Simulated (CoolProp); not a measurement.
A single-stage vapour-compression cycle with 1-butene: evaporating at 259.15 K (dew point), condensing at 327.15 K (bubble point), superheat 8 K, subcooling 8 K, compressor efficiency 0.75, no pressure losses. Each further row changes one setting.

Computed with CoolProp (reference Helmholtz-energy equation of state, Lemmon 2005). It is a short technical equation, of lower accuracy than the large ones.

| case | cooling COP | pressure ratio | discharge temperature (K) | refrigerating effect (kJ/kg) | volumetric capacity (kJ/m³) |
|---|---|---|---|---|---|
| as stated | 2.27 | 8.86 | 353.7 | 274 | 531 |
| evaporating temperature 264.15 K | 2.56 | 7.22 | 351.2 | 281 | 657 |
| condensing temperature 322.15 K | 2.52 | 7.81 | 348.4 | 286 | 555 |
| subcooling 13 K | 2.37 | 8.86 | 353.7 | 286 | 555 |
| superheat 18 K | 2.30 | 8.86 | 364.0 | 289 | 537 |
| compressor efficiency 0.65 | 1.97 | 8.86 | 363.4 | 274 | 531 |
